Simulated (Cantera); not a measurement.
Charge: 1 mol Si₃N₄, 0.16 mol CO₂, 15 mol N₂, held at 1050 K and 0.00130 bar.

Method: chemical equilibrium by Gibbs-energy minimisation in Cantera with the NASA 1993 tables (ideal gas, pure condensed phases). Candidate condensed phases: C, Si, SiC, SiO₂, Si₂N₂O, Si₃N₄; 34 gas species. Mutual solubility and eutectic melting of coexisting phases are not modelled. Equilibrium is a limit: real reactors are often held back by kinetics, nucleation or transport.

Base state: N₂ 1.00 (mole fractions); condensed: C(graphite) + Si₂N₂O(s) + Si₃N₄(s).

**Question.** What changes in the equilibrium state with this change: Si₃N₄ replaced by SiC?

**Answer.** 
```
species           before  after
----------------  ------  -----
N₂                  1.00   1.00
C(graphite), mol   0.160   1.16
Si₂N₂O(s), mol     0.320  0.320
Si₃N₄(s), mol      0.787  0.120
```
N₂ is the only nitrogen source here; it is nearly inert below about 1500 K, so the nitride shown seldom forms there in practice.

**Question.** What changes in the equilibrium state with this change: CO₂ from 0.16 to 0.99 mol?

**Answer.** 
```csv
species,before,after
N₂,1.00,0.970
CO,9.18e-8,0.0300
"C(graphite), mol",0.160,0.510
"Si₂N₂O(s), mol",0.320,1.50
"Si₃N₄(s), mol",0.787,0
```

**Question.** What changes in the equilibrium state with this change: temperature from 1050 K to 1648 K?

**Answer.** 
```json
[
 {"species": "N₂", "before": "1.00", "after": "0.984"},
 {"species": "SiO", "before": "<1e-9", "after": "0.0140"},
 {"species": "CO", "before": "9.18e-8", "after": "0.00148"},
 {"species": "Si", "before": "<1e-9", "after": "0.000128"},
 {"species": "C(graphite), mol", "before": "0.160", "after": "0"},
 {"species": "Si₂N₂O(s), mol", "before": "0.320", "after": "0.0792"},
 {"species": "Si₃N₄(s), mol", "before": "0.787", "after": "0.828"},
 {"species": "SiC(s), mol", "before": "0", "after": "0.137"}
]
```
